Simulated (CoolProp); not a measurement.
The fluid at 484.5 K and 6.13 MPa flows at 1.5 m/s in a round tube of 12.7 mm bore and 45 µm roughness, fully developed (64/Re and Nu = 3.66 if laminar; Colebrook and Gnielinski if turbulent). The same conditions are run with several fluids, on thermodynamics alone (safety and materials aside).

The numbers come from the reference Helmholtz-energy equation of state of each fluid (ethanol: Schroeder 2014; n-nonane: Lemmon 2006; benzene: Thol 2012; n-dodecane: Lemmon 2004; n-hexane: Thol 2019) in CoolProp.

```json
[
 {"fluid": "ethanol", "Reynolds number": "___", "Darcy friction factor": "0.0284", "pressure drop (Pa/m)": "1380", "heat-transfer coefficient (W/(m² K))": "7420", "mass flow (kg/h)": "374"},
 {"fluid": "n-nonane", "Reynolds number": "___", "Darcy friction factor": "0.0290", "pressure drop (Pa/m)": "1460", "heat-transfer coefficient (W/(m² K))": "___", "mass flow (kg/h)": "388"},
 {"fluid": "benzene", "Reynolds number": "107000", "Darcy friction factor": "0.0285", "pressure drop (Pa/m)": "1670", "heat-transfer coefficient (W/(m² K))": "4510", "mass flow (kg/h)": "451"},
 {"fluid": "n-dodecane", "Reynolds number": "___", "Darcy friction factor": "___", "pressure drop (Pa/m)": "1610", "heat-transfer coefficient (W/(m² K))": "3300", "mass flow (kg/h)": "___"},
 {"fluid": "n-hexane", "Reynolds number": "117000", "Darcy friction factor": "0.0284", "pressure drop (Pa/m)": "1160", "heat-transfer coefficient (W/(m² K))": "4450", "mass flow (kg/h)": "___"}
]
```

**Question.** Fill in the missing entries.

**Answer.** 
- ethanol, Reynolds number: 119000
- n-nonane, Reynolds number: 71900
- n-nonane, heat-transfer coefficient (W/(m² K)): 3730
- n-dodecane, Reynolds number: 51100
- n-dodecane, Darcy friction factor: 0.0296
- n-dodecane, mass flow (kg/h): 419
- n-hexane, mass flow (kg/h): 314

Transport values come from each fluid's own correlations.
